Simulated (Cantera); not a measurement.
Cantera with NASA thermochemical tables; ideal gases at 1 bar, condensed phases pure. Values are per mole of reaction as written; species without (g) are pure solids or liquids, kept so even where they would boil at 1 bar. TiC: taken at fixed stoichiometry.

Q: Between 1023 and 1923 K, where is each reaction favourable under standard conditions?
- 8 TiCl₃(g) + CCl₄(g) → TiC + 7 TiCl₄(g)
- TiCl₄(g) + C → TiC + 4 Cl(g)

A: 
- 8 TiCl₃(g) + CCl₄(g) → TiC + 7 TiCl₄(g): ΔG° is -783 kJ at 1023 K and -504 kJ at 1923 K; it stays negative (K > 1). ΔH° is -1091 kJ and ΔS° -305 J/K at 1923 K.
- TiCl₄(g) + C → TiC + 4 Cl(g): ΔG° is 723 kJ at 1023 K and 410 kJ at 1923 K; it stays positive (K < 1). ΔH° is 1085 kJ and ΔS° 351 J/K at 1923 K.
